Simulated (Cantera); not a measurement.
# Reactions in the system Cr-H-N-O

Standard-state values (1 bar) from the NASA 1993 polynomials, evaluated with Cantera. Values are per mole of reaction as written; species without (g) are pure solids or liquids, kept so even where they would boil at 1 bar.

6 OH(g) + Cr2O3 = 2 CrO3(g) + 3 H2O(g)

```tsv
T (K)	ΔH° (kJ)	ΔS° (J/K)	ΔG° (kJ)	log10 K
998	-443.6	-143.7	-300.2	15.71
1073	-445.8	-145.9	-289.3	14.08
1148	-448.0	-147.8	-278.3	12.66
1223	-450.1	-149.6	-267.2	11.41
1298	-452.1	-151.2	-255.9	10.30
1373	-454.1	-152.7	-244.5	9.30
1448	-456.1	-154.1	-233.0	8.40
1523	-458.1	-155.4	-221.4	7.59
1598	-460.1	-156.7	-209.7	6.85
1673	-462.0	-157.9	-197.9	6.18
```

Cr2O3 + O3(g) + 2 NH3(g) = 6 OH(g) + 2 CrN

| T (K) | ΔH° (kJ) | ΔS° (J/K) | ΔG° (kJ) | log10 K |
|---|---|---|---|---|
| 998 | 1098.4 | 500.1 | 599.3 | -31.37 |
| 1073 | 1098.0 | 499.7 | 561.8 | -27.35 |
| 1148 | 1097.5 | 499.3 | 524.4 | -23.86 |
| 1223 | 1097.0 | 498.8 | 486.9 | -20.80 |
| 1298 | 1096.4 | 498.4 | 449.5 | -18.09 |
| 1373 | 1095.7 | 497.8 | 412.2 | -15.68 |
| 1448 | 1094.9 | 497.3 | 374.9 | -13.52 |
| 1523 | 1094.0 | 496.7 | 337.6 | -11.58 |
| 1598 | 1093.0 | 496.0 | 300.4 | -9.82 |
| 1673 | 1091.9 | 495.4 | 263.2 | -8.22 |
